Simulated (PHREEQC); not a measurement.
H3PO4 is added in steps, without added water, to 1 kg of water holding 30 mmol/kgw CdCl2, 2 mmol/kgw KCl and 0.47 mmol/kgw FeSO4, at 25 °C. The system is closed to oxygen. CO2 from the air is kept out. No solid was allowed to form.

Base run: PHREEQC, ion-association model, wateq4f.dat. Each further column changes one thing. The table gives FeH2PO4+ (mol/kgw).

```json
[
 {"H3PO4 added (mol)": "0", "base": "0", "FeSO4 from 0.00047 to 0.000235 mol/kgw": "0", "0.0031 mol/kgw Na2SO4 added": "0", "temperature from 25 to 80 °C": "0", "solids may form": "0"},
 {"H3PO4 added (mol)": "0.0005062", "base": "4.33e-5", "FeSO4 from 0.00047 to 0.000235 mol/kgw": "[?]", "0.0031 mol/kgw Na2SO4 added": "4.02e-5", "temperature from 25 to 80 °C": "[?]", "solids may form": "4.33e-5"},
 {"H3PO4 added (mol)": "0.0008437", "base": "6.68e-5", "FeSO4 from 0.00047 to 0.000235 mol/kgw": "3.48e-5", "0.0031 mol/kgw Na2SO4 added": "[?]", "temperature from 25 to 80 °C": "6.05e-5", "solids may form": "6.68e-5"},
 {"H3PO4 added (mol)": "0.00135", "base": "9.59e-5", "FeSO4 from 0.00047 to 0.000235 mol/kgw": "4.97e-5", "0.0031 mol/kgw Na2SO4 added": "9.01e-5", "temperature from 25 to 80 °C": "8.63e-5", "solids may form": "9.59e-5"},
 {"H3PO4 added (mol)": "0.001856", "base": "0.000120", "FeSO4 from 0.00047 to 0.000235 mol/kgw": "6.18e-5", "0.0031 mol/kgw Na2SO4 added": "0.000113", "temperature from 25 to 80 °C": "0.000107", "solids may form": "0.000120"},
 {"H3PO4 added (mol)": "0.002194", "base": "0.000134", "FeSO4 from 0.00047 to 0.000235 mol/kgw": "6.86e-5", "0.0031 mol/kgw Na2SO4 added": "[?]", "temperature from 25 to 80 °C": "0.000120", "solids may form": "0.000134"},
 {"H3PO4 added (mol)": "0.0027", "base": "0.000152", "FeSO4 from 0.00047 to 0.000235 mol/kgw": "[?]", "0.0031 mol/kgw Na2SO4 added": "0.000144", "temperature from 25 to 80 °C": "0.000135", "solids may form": "0.000152"},
 {"H3PO4 added (mol)": "0.003206", "base": "0.000167", "FeSO4 from 0.00047 to 0.000235 mol/kgw": "8.53e-5", "0.0031 mol/kgw Na2SO4 added": "0.000159", "temperature from 25 to 80 °C": "0.000149", "solids may form": "0.000167"},
 {"H3PO4 added (mol)": "0.003544", "base": "0.000176", "FeSO4 from 0.00047 to 0.000235 mol/kgw": "8.99e-5", "0.0031 mol/kgw Na2SO4 added": "0.000168", "temperature from 25 to 80 °C": "0.000157", "solids may form": "0.000176"},
 {"H3PO4 added (mol)": "0.00405", "base": "0.000188", "FeSO4 from 0.00047 to 0.000235 mol/kgw": "9.60e-5", "0.0031 mol/kgw Na2SO4 added": "0.000181", "temperature from 25 to 80 °C": "0.000168", "solids may form": "0.000188"},
 {"H3PO4 added (mol)": "0.004556", "base": "0.000199", "FeSO4 from 0.00047 to 0.000235 mol/kgw": "0.000101", "0.0031 mol/kgw Na2SO4 added": "0.000192", "temperature from 25 to 80 °C": "0.000178", "solids may form": "0.000199"},
 {"H3PO4 added (mol)": "0.004894", "base": "0.000206", "FeSO4 from 0.00047 to 0.000235 mol/kgw": "0.000105", "0.0031 mol/kgw Na2SO4 added": "[?]", "temperature from 25 to 80 °C": "0.000184", "solids may form": "0.000206"},
 {"H3PO4 added (mol)": "0.0054", "base": "0.000215", "FeSO4 from 0.00047 to 0.000235 mol/kgw": "0.000109", "0.0031 mol/kgw Na2SO4 added": "0.000207", "temperature from 25 to 80 °C": "0.000192", "solids may form": "0.000215"}
]
```

Task: Fill in the missing entries.

Result: 
- 0.0005062, FeSO4 from 0.00047 to 0.000235 mol/kgw: 2.27e-5
- 0.0005062, temperature from 25 to 80 °C: 3.95e-5
- 0.0008437, 0.0031 mol/kgw Na2SO4 added: 6.23e-5
- 0.002194, 0.0031 mol/kgw Na2SO4 added: 0.000127
- 0.0027, FeSO4 from 0.00047 to 0.000235 mol/kgw: 7.76e-5
- 0.004894, 0.0031 mol/kgw Na2SO4 added: 0.000198

H3PO4, which wateq4f.dat lacks, is added to it with the constant of phreeqc.dat. The database has no phosphate complexes of Cd. Away from 25 °C the constants follow the database's enthalpies or fits; those with neither stay at their 25 °C values. Solids allowed in the column 'solids may form': Vivianite, Cd(OH)2, Cd3(PO4)2, CdOHCl, Melanterite.
